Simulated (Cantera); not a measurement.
## Dilute partial oxidation

A perfectly stirred reactor is fed with 2.36 % C₂H₄, 3.30 % O₂, 94.3 % N₂, at 1.00 bar; it is held at 1175 K, and followed from long to short residence time.

Cantera simulation using GRI-Mech 3.0 (53 species, 325 reactions); the numbers are that mechanism's predictions, not measurements. GRI-Mech 3.0 was tuned for natural gas; its chemistry of ethylene as a main component is partial and can be far from experiment. The temperature is held fixed by assumption; the heat of reaction is taken as removed at once.

```json
[
 {"τ (s)": "0.33", "x C₂H₄": "0.00250", "x O₂": "0.00235", "x C₂H₆": "0.000112", "x CH₂O": "4.04e-5", "x HO₂": "1.51e-6"},
 {"τ (s)": "0.18", "x C₂H₄": "0.00305", "x O₂": "0.00310", "x C₂H₆": "0.000141", "x CH₂O": "5.90e-5", "x HO₂": "2.45e-6"},
 {"τ (s)": "0.095", "x C₂H₄": "0.00376", "x O₂": "0.00410", "x C₂H₆": "0.000175", "x CH₂O": "8.74e-5", "x HO₂": "4.05e-6"},
 {"τ (s)": "0.051", "x C₂H₄": "0.00458", "x O₂": "0.00529", "x C₂H₆": "0.000208", "x CH₂O": "0.000126", "x HO₂": "6.51e-6"},
 {"τ (s)": "0.028", "x C₂H₄": "0.00548", "x O₂": "0.00662", "x C₂H₆": "0.000237", "x CH₂O": "0.000175", "x HO₂": "1.01e-5"},
 {"τ (s)": "0.015", "x C₂H₄": "0.00654", "x O₂": "0.00819", "x C₂H₆": "0.000260", "x CH₂O": "0.000238", "x HO₂": "1.54e-5"},
 {"τ (s)": "0.0081", "x C₂H₄": "0.00768", "x O₂": "0.00993", "x C₂H₆": "0.000271", "x CH₂O": "0.000312", "x HO₂": "2.30e-5"},
 {"τ (s)": "0.0044", "x C₂H₄": "0.00890", "x O₂": "0.0118", "x C₂H₆": "0.000269", "x CH₂O": "0.000393", "x HO₂": "3.33e-5"},
 {"τ (s)": "0.0024", "x C₂H₄": "0.0102", "x O₂": "0.0139", "x C₂H₆": "0.000255", "x CH₂O": "0.000478", "x HO₂": "4.72e-5"}
]
```
x: mole fraction; the columns are a selection and need not sum to one.
